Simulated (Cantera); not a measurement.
**Reactions in the system F-Mg-N**

Source: NASA polynomial tables (part measured, part estimated), evaluated in Cantera. Values are per mole of reaction as written; species without (g) are pure solids or liquids, kept so even where they would boil at 1 bar.

2 NF3(g) + 3 Mg(g) ⇌ 2 N(g) + 3 MgF2

```tsv
T (K)	ΔH° (kJ)	ΔS° (J/K)	ΔG° (kJ)	log10 K
700	-2581.2	-438.1	-2274.5	169.72
725	-2579.7	-436.0	-2263.6	163.08
750	-2578.2	-433.9	-2252.7	156.89
775	-2576.7	-432.0	-2241.9	151.10
800	-2575.2	-430.1	-2231.1	145.68
825	-2573.7	-428.2	-2220.4	140.58
850	-2572.2	-426.4	-2209.7	135.79
875	-2570.7	-424.7	-2199.1	131.28
```

2 F(g) + Mg ⇌ MgF2

```
T (K)  ΔH° (kJ)  ΔS° (J/K)  ΔG° (kJ)  log10 K
-----  --------  ---------  --------  -------
700     -1283.0     -293.5   -1077.5    80.40
725     -1282.9     -293.4   -1070.2    77.10
750     -1282.8     -293.2   -1062.9    74.02
775     -1282.6     -293.0   -1055.5    71.14
800     -1282.5     -292.9   -1048.2    68.44
825     -1282.4     -292.7   -1040.9    65.90
850     -1282.3     -292.6   -1033.6    63.51
875     -1282.1     -292.4   -1026.3    61.26
```

2 NF3(g) + 3 Mg ⇌ 3 MgF2 + N2(g)

```json
[
 {"T (K)": "700", "ΔH° (kJ)": "-3097.7", "ΔS° (J/K)": "-230.6", "ΔG° (kJ)": "-2936.3", "log10 K": "219.11"},
 {"T (K)": "725", "ΔH° (kJ)": "-3097.1", "ΔS° (J/K)": "-229.7", "ΔG° (kJ)": "-2930.6", "log10 K": "211.14"},
 {"T (K)": "750", "ΔH° (kJ)": "-3096.6", "ΔS° (J/K)": "-229.0", "ΔG° (kJ)": "-2924.8", "log10 K": "203.70"},
 {"T (K)": "775", "ΔH° (kJ)": "-3096.0", "ΔS° (J/K)": "-228.3", "ΔG° (kJ)": "-2919.1", "log10 K": "196.74"},
 {"T (K)": "800", "ΔH° (kJ)": "-3095.5", "ΔS° (J/K)": "-227.6", "ΔG° (kJ)": "-2913.4", "log10 K": "190.22"},
 {"T (K)": "825", "ΔH° (kJ)": "-3095.0", "ΔS° (J/K)": "-227.0", "ΔG° (kJ)": "-2907.7", "log10 K": "184.10"},
 {"T (K)": "850", "ΔH° (kJ)": "-3094.5", "ΔS° (J/K)": "-226.4", "ΔG° (kJ)": "-2902.1", "log10 K": "178.34"},
 {"T (K)": "875", "ΔH° (kJ)": "-3094.1", "ΔS° (J/K)": "-225.9", "ΔG° (kJ)": "-2896.4", "log10 K": "172.90"}
]
```
